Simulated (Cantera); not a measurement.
Predominance diagram of Ti at 1600 K against the partial pressures of O₂ and N₂ (log10, bar). Cantera with NASA thermochemical tables; ideal gases at 1 bar, condensed phases pure. Candidates: Ti(β), TiN(s), TiO(s), TiO₂(rutile), Ti₂O₃(s), Ti₃O₅(s), Ti₄O₇(s). Only these pure phases compete in this equilibrium. TiN, TiO: taken at fixed stoichiometry. Not in the tables: Magnéli phases beyond Ti₄O₇, Ti₂N.

```
log p(N₂) \ log p(O₂)
        columns: -19, -17.9, -16.9, -15.8, -14.8, -13.7, -12.7, -11.6, -10.6, -9.5, -8.4, -7.4, -6.3, -5.3, -4.2, -3.2, -2.1, -1.1, 0
      0  A A A A B C D D D D D D D D D D D D D
   -1.3  A A A B B C D D D D D D D D D D D D D
   -2.5  A A E B B C D D D D D D D D D D D D D
   -3.8  A E E B B C D D D D D D D D D D D D D
   -5.1  A E E B B C D D D D D D D D D D D D D
   -6.4  E E E B B C D D D D D D D D D D D D D
   -7.6  E E E B B C D D D D D D D D D D D D D
   -8.9  E E E B B C D D D D D D D D D D D D D
  -10.2  E E E B B C D D D D D D D D D D D D D
  -11.5  E E E B B C D D D D D D D D D D D D D
  -12.7  E E E B B C D D D D D D D D D D D D D
    -14  E E E B B C D D D D D D D D D D D D D
```

A: TiN(s); B: Ti₃O₅(s); C: Ti₄O₇(s); D: TiO₂(rutile); E: Ti₂O₃(s).
